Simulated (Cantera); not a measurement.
## Ignition delay

Mixture: 3.84 % C2H4, 20.2 % O2, 76.0 % N2, equivalence ratio 0.57, at 3.30 bar, adiabatic and at constant pressure. Ignition delay is the time to a rise of 400 K.

Computed with Cantera and GRI-Mech 3.0 (53 species, 325 reactions). GRI-Mech 3.0 was tuned for natural gas; its chemistry of ethylene as a main component is partial and can be far from experiment. Where the delays flatten at high temperature, the 400 K rule measures the pace of heat release, not the induction time.

```tsv
T0 (K)	delay (ms)
1323	0.0511
1373	0.0315
1423	0.0220
1473	0.0164
1523	0.0128
1573	0.0103
1623	0.00850
```

| Item | Result |
|---|---|
| apparent activation energy between 1523 and 1623 K | 84 kJ/mol |
